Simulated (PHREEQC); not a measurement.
Part of a PHREEQC output (ion-association model, phreeqc.dat) (species under 1e-09 mol/kgw left out):

```
Initial solution 1.

-----------------------------Solution composition------------------------------

	Elements           Molality       Moles

	S(6)              2.500e-03   2.500e-03
	Zn                2.500e-03   2.500e-03

----------------------------Description of solution----------------------------

                                       pH  =   5.927      Charge balance
                                       pe  =   4.000
    Specific Conductance (µS/cm,  25°C)  = 478
                        Density (g/cm³)  =   0.99746
                               Volume (L)  =   1.00295
                        Activity of water  =   1.000
                 Ionic strength (mol/kgw)  =   8.129e-03
                       Mass of water (kg)  =   1.000e+00
                 Total alkalinity (eq/kg)  =   6.153e-15
                       Temperature (°C)  =  25.00
                  Electrical balance (eq)  =   1.193e-13
 Percent error, 100*(Cat-|An|)/(Cat+|An|)  =   0.00
                               Iterations  =   5
                                  Total H  = 1.110124e+02
                                  Total O  = 5.551622e+01

----------------------------Distribution of species----------------------------

                                               Log       Log       Log    mole V
   Species          Molality    Activity  Molality  Activity     Gamma  cm³/mol

   H+              1.287e-06   1.184e-06    -5.890    -5.927    -0.036      0.00
   OH-             9.410e-09   8.549e-09    -8.026    -8.068    -0.042     -4.04
   H2O             5.551e+01   9.999e-01     1.744    -0.000     0.000     18.07
S(6)          2.500e-03
   SO4-2           2.025e-03   1.399e-03    -2.694    -2.854    -0.161     14.73
   ZnSO4           4.598e-04   4.606e-04    -3.337    -3.337     0.001     21.71
   Zn(SO4)2-2      7.638e-06   5.239e-06    -5.117    -5.281    -0.164    -12.86
   HSO4-           1.769e-07   1.610e-07    -6.752    -6.793    -0.041     40.33
Zn            2.500e-03
   Zn+2            2.031e-03   1.405e-03    -2.692    -2.852    -0.160    -25.18
   ZnSO4           4.598e-04   4.606e-04    -3.337    -3.337     0.001     21.71
   Zn(SO4)2-2      7.638e-06   5.239e-06    -5.117    -5.281    -0.164    -12.86
   ZnOH+           1.429e-06   1.301e-06    -5.845    -5.886    -0.041     (0)
   Zn(OH)2         1.259e-08   1.262e-08    -7.900    -7.899     0.001     (0)

------------------------------Saturation indices-------------------------------

  Phase               SI** log IAP   log K(298 K,   1 atm)

  H2(g)           -19.90    -23.00   -3.10  H2
  H2O(g)           -1.50     -0.00    1.50  H2O
  O2(g)           -43.48    -46.37   -2.89  O2
  Zn(OH)2(e)       -2.50      9.00   11.50  Zn(OH)2

**For a gas, SI = log10(fugacity). Fugacity = pressure * phi / 1 atm.
  For ideal gases, phi = 1.
```

What share of the Zn does its main species hold, and what mean charge does dissolved Zn carry?

Zn+2 holds 81 % of the Zn; over all its species the charge per Zn is 1.62.

No solid was allowed to form. Species that the database lacks are ignored. Rows of some solids may be left out of the saturation table. The pe isn't typed and stays at its default of 4, so the indices of metals, sulfur and redox gases mean little.
